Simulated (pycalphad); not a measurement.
# Invariant reactions of Fe-Mg

CALPHAD calculation (pycalphad, COST 507 light-alloy database (1999)), 1 atm. No gas phase is included, though pure Mg would boil below 1650 K. These are 1990s assessments: newer ones move some temperatures and phases. Kinetics are ignored, which matters at the lower temperatures.

| type | reaction on cooling | T (K) | Mg in phase 1 (at.%) | Mg in phase 2 (at.%) | Mg in phase 3 (at.%) |
|---|---|---|---|---|---|
| metatectic | FCC_A1 → BCC_A2 + LIQUID | 1183.4 | 0.08 | 0.09 | 99.92 |
| eutectic | LIQUID → BCC_A2 + HCP_A3 | 922.9 | 0.01 | 99.99 | >99.99 |

Phases 1 to 3 are ordered by rising Mg content. The map covers 350 K to 1650 K; reactions that its mapper missed or could not classify are not listed.

FCC_A1 is fcc; BCC_A2 is bcc; HCP_A3 is hcp.
